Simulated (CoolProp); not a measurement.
The fluid at 293.15 K and 0.117 MPa (gas) is heated at constant pressure to 364.8 K. The same conditions are run with several fluids, on thermodynamics alone (safety and materials aside).

Computed with CoolProp (reference Helmholtz-energy equation of state of each fluid (sulfur dioxide: Gao 2016; hydrogen sulfide: Lemmon 2006; R1234ze(E): Thol 2016; nitrogen: Span 2000; chlorine: Thol 2021)).

```csv
fluid,heat (kJ/kg),final density (kg/m³)
sulfur dioxide,47.3,2.49
hydrogen sulfide,73.3,1.32
R1234ze(E),66.9,4.46
nitrogen,74.7,1.08
chlorine,35.5,2.76
```
